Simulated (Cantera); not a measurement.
A freely propagating, adiabatic, planar premixed flame of C2H4 : O2 : N2 = 1 : 3.61 : 13.6 (molar parts), unburnt at 648 K and 8.10 bar; mixture-averaged transport, grid criteria slope 0.08 and curve 0.16, no radiation.

Model: GRI-Mech 3.0 (53 species, 325 reactions), integrated in Cantera. GRI-Mech 3.0 was tuned for natural gas; its chemistry of ethylene as a main component is partial and can be far from experiment. Burning velocities carry a grid error of a few per cent, more on coarse grids.

Problem. What does this change do: C2H4 1 to 0.79 parts?

Solution. 
| quantity | before | after |
|---|---|---|
| laminar burning velocity | 161 cm/s | 101 cm/s |
| thermal thickness | 0.0402 mm | 0.0524 mm |
| peak x(CH2CO) | 0.00323 | 0.00252 |
| peak x(HCN) | 1.25e-6 | 2.09e-7 |
| peak x(CH4) | 0.000979 | 0.000501 |
| peak x(CH2O) | 0.00174 | 0.00127 |
